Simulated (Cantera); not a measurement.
**Stirred combustor or abatement burner**

A perfectly stirred reactor is fed with 3.56 % CH₃OH, 8.77 % O₂, 87.7 % N₂, equivalence ratio 0.61, at 4.15 atm; it is adiabatic with a 648 K inlet, and is followed from long to short residence time, starting on the burning branch (τ in s: 0.19, 0.078, 0.032, 0.013, 0.0054, 0.0022, 0.0009, 0.00037, 0.00015, 6.2e-05).

Model: GRI-Mech 3.0 (53 species, 325 reactions), integrated in Cantera. GRI-Mech 3.0 was tuned for natural gas; its chemistry of methanol as a main component is partial and can be far from experiment.

```json
[
 {"τ (s)": "0.19", "T (K)": "1334", "x CH₃OH": "2.52e-5", "x O₂": "0.0341", "x H₂": "3.96e-5", "x CH₂O": "1.31e-5", "x H₂O₂": "2.73e-7", "x CO₂": "0.0341", "x C₂H": "<1e-12"},
 {"τ (s)": "0.078", "T (K)": "1324", "x CH₃OH": "5.68e-5", "x O₂": "0.0347", "x H₂": "0.000100", "x CH₂O": "3.01e-5", "x H₂O₂": "9.23e-7", "x CO₂": "0.0329", "x C₂H": "<1e-12"},
 {"τ (s)": "0.032", "T (K)": "1293", "x CH₃OH": "0.000167", "x O₂": "0.0366", "x H₂": "0.000363", "x CH₂O": "8.87e-5", "x H₂O₂": "4.65e-6", "x CO₂": "0.0294", "x C₂H": "<1e-12"},
 {"τ (s)": "0.013", "T (K)": "648", "x CH₃OH": "0.0356", "x O₂": "0.0877", "x H₂": "<1e-12", "x CH₂O": "<1e-12", "x H₂O₂": "<1e-12", "x CO₂": "<1e-12", "x C₂H": "<1e-12"},
 {"τ (s)": "0.0054", "T (K)": "648", "x CH₃OH": "0.0356", "x O₂": "0.0877", "x H₂": "<1e-12", "x CH₂O": "<1e-12", "x H₂O₂": "<1e-12", "x CO₂": "<1e-12", "x C₂H": "<1e-12"},
 {"τ (s)": "0.0022", "T (K)": "648", "x CH₃OH": "0.0356", "x O₂": "0.0877", "x H₂": "<1e-12", "x CH₂O": "<1e-12", "x H₂O₂": "<1e-12", "x CO₂": "<1e-12", "x C₂H": "<1e-12"},
 {"τ (s)": "0.00090", "T (K)": "648", "x CH₃OH": "0.0356", "x O₂": "0.0877", "x H₂": "<1e-12", "x CH₂O": "<1e-12", "x H₂O₂": "<1e-12", "x CO₂": "<1e-12", "x C₂H": "<1e-12"},
 {"τ (s)": "0.00037", "T (K)": "648", "x CH₃OH": "0.0356", "x O₂": "0.0877", "x H₂": "<1e-12", "x CH₂O": "<1e-12", "x H₂O₂": "<1e-12", "x CO₂": "<1e-12", "x C₂H": "<1e-12"},
 {"τ (s)": "0.00015", "T (K)": "648", "x CH₃OH": "0.0356", "x O₂": "0.0877", "x H₂": "<1e-12", "x CH₂O": "<1e-12", "x H₂O₂": "<1e-12", "x CO₂": "<1e-12", "x C₂H": "<1e-12"},
 {"τ (s)": "6.2e-5", "T (K)": "648", "x CH₃OH": "0.0356", "x O₂": "0.0877", "x H₂": "<1e-12", "x CH₂O": "<1e-12", "x H₂O₂": "<1e-12", "x CO₂": "<1e-12", "x C₂H": "<1e-12"}
]
```
x: mole fraction; the columns are a selection and need not sum to one.
